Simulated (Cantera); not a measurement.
What does this Cantera script print?

```python
import numpy as np
import cantera as ct

gas_names = """
    O2 VO2
""".split()
cond_names = """
    VO(s) VO(L)
""".split()


# ... load() reads the species with a 1 bar reference pressure and builds the phases ...
species = {s.name: s for s in load("nasa_gas.yaml", gas_names) + load("nasa_condensed.yaml", cond_names)}
# Each term lists the table entries of one substance; the one whose range holds T is used.
reactions = {
    'O2(g) + 2 VO = 2 VO2(g)':
        [(-1, ['O2']), (-2, ['VO(s)', 'VO(L)']), (2, ['VO2'])],
}


def pick(names, T):
    return next(species[n] for n in names if species[n].thermo.min_temp <= T <= species[n].thermo.max_temp)


results = []
for label, terms in reactions.items():
    print(label)
    print("     T/K   dH/kJ  dS/(J/K)   dG/kJ   log10 K")
    for T in [300, 1525, 1575, 1625, 1675, 1725]:
        used = [(nu, pick(names, T)) for nu, names in terms]
        dH = sum(nu * s.thermo.h(T) for nu, s in used) / 1e6
        dS = sum(nu * s.thermo.s(T) for nu, s in used) / 1e3
        dG = dH - T * dS / 1e3
        logK = -dG * 1e6 / (ct.gas_constant * T * np.log(10))
        results.append((label, T, dH, dS, dG, logK, [s.name for _, s in used]))
        print(f"{T:8g} {dH:8.1f} {dS:8.1f} {dG:8.1f} {logK:8.2f}")
```

Result:

```
O2(g) + 2 VO = 2 VO2(g)
     T/K   dH/kJ  dS/(J/K)   dG/kJ   log10 K
     300    398.2    247.1    324.1   -56.43
    1525    345.0    182.1     67.4    -2.31
    1575    342.0    180.1     58.3    -1.93
    1625    338.9    178.2     49.3    -1.59
    1675    335.7    176.3     40.5    -1.26
    1725    332.5    174.3     31.7    -0.96
```

Cantera with NASA thermochemical tables; ideal gases at 1 bar, condensed phases pure. VO: taken at fixed stoichiometry. Condensed species are held in their standard states even where they would react or evaporate.
